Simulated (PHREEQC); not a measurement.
A solution holds 0.61 mmol/kgw KHF2, 1.8 mmol/kgw K2SO4 and 0.27 mmol/kgw CaBr2, at 25 °C. Closed to the air; pH follows from the charge balance.

Model: ion-association model, wateq4f.dat, run in PHREEQC.

Problem. Give the saturation index SI = log(IAP/K) of Gypsum (CaSO4:2H2O), Fluorite (CaF2), before anything precipitates. Which could form?

Solution. Gypsum -2.13; Fluorite +0.65. Supersaturated: Fluorite. (pH 3.60.)
